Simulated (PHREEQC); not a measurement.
Part of a PHREEQC output (ion-association model, wateq4f.dat) (species under 1e-09 mol/kgw left out):

```
Initial solution 1.

-----------------------------Solution composition------------------------------

	Elements           Molality       Moles

	C(4)              1.078e-05   1.078e-05  Equilibrium with CO2(g)
	F                 4.332e-04   4.332e-04
	N(-3)             3.660e-05   3.660e-05
	Si                1.500e-05   1.500e-05

----------------------------Description of solution----------------------------

                                       pH  =   3.571      Charge balance
                                       pe  =   4.000
                        Activity of water  =   1.000
                 Ionic strength (mol/kgw)  =   3.105e-04
                       Mass of water (kg)  =   1.000e+00
                 Total alkalinity (eq/kg)  =  -3.966e-04
                       Total CO2 (mol/kg)  =   1.078e-05
                       Temperature (°C)  =  25.00
                  Electrical balance (eq)  =   8.282e-18
 Percent error, 100*(Cat-|An|)/(Cat+|An|)  =   0.00
                               Iterations  =   8
                                  Total H  = 1.110130e+02
                                  Total O  = 5.550630e+01

----------------------------Distribution of species----------------------------

                                               Log       Log       Log    mole V
   Species          Molality    Activity  Molality  Activity     Gamma  cm³/mol

   H+              2.739e-04   2.686e-04    -3.562    -3.571    -0.009      0.00
   H2O             5.551e+01   1.000e+00     1.744    -0.000     0.000     18.07
C(4)          1.078e-05
   CO2             1.077e-05   1.077e-05    -4.968    -4.968     0.000     (0)
   HCO3-           1.819e-08   1.783e-08    -7.740    -7.749    -0.009     (0)
F             4.332e-04
   F-              3.103e-04   3.041e-04    -3.508    -3.517    -0.009     (0)
   HF              1.225e-04   1.225e-04    -3.912    -3.912     0.000     (0)
   HF2-            1.459e-07   1.429e-07    -6.836    -6.845    -0.009     (0)
   H2F2            3.910e-08   3.910e-08    -7.408    -7.408     0.000     (0)
N(-3)         3.660e-05
   NH4+            3.660e-05   3.587e-05    -4.437    -4.445    -0.009     (0)
Si            1.500e-05
   H4SiO4          1.500e-05   1.500e-05    -4.824    -4.824     0.000     (0)

------------------------------Saturation indices-------------------------------

  Phase               SI** log IAP   log K(298 K,   1 atm)

  Chalcedony       -1.27     -4.82   -3.55  SiO2
  CO2(g)           -3.50     -4.97   -1.47  CO2
  Cristobalite     -1.24     -4.82   -3.59  SiO2
  H2(g)           -15.14    -18.29   -3.15  H2
  H2O(g)           -1.51     -0.00    1.51  H2O
  NH3(g)          -11.89    -10.12    1.77  NH3
  O2(g)           -52.90    -55.80   -2.89  O2
  Quartz           -0.84     -4.82   -3.98  SiO2
  Silicagel        -1.81     -4.82   -3.02  SiO2
  SiO2(a)          -2.11     -4.82   -2.71  SiO2

**For a gas, SI = log10(fugacity). Fugacity = pressure * phi / 1 atm.
  For ideal gases, phi = 1.
```

Q: What share of the F does its main species hold, and what mean charge does dissolved F carry?

A: F- holds 72 % of the F; over all its species the charge per F is -0.72.

This is a speciation only: nothing precipitates in the calculation. SiF6-2 is the database's only silicon fluoride. Rows of some solids may be left out of the saturation table. The pe isn't typed and stays at its default of 4, so the indices of metals, sulfur and redox gases mean little.
